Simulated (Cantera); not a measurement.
Mixture: 9.30 % C2H4, 14.0 % O2, 76.7 % N2, at 825 Torr, adiabatic and at constant pressure. Ignition delay is the time to a rise of 400 K.

Computed with Cantera and GRI-Mech 3.0 (53 species, 325 reactions). GRI-Mech 3.0 was tuned for natural gas; its chemistry of ethylene as a main component is partial and can be far from experiment.

Q: Predict: delay at 1373 K; delay at 1448 K; delay at 1523 K; delay at 1598 K; delay at 1673 K; apparent activation energy between 1523 and 1673 K.

A: 
| Property | Result |
|---|---|
| delay at 1373 K | 60.9 µs |
| delay at 1448 K | 39.5 µs |
| delay at 1523 K | 28.3 µs |
| delay at 1598 K | 21.6 µs |
| delay at 1673 K | 17.2 µs |
| apparent activation energy between 1523 and 1673 K | 71 kJ/mol |
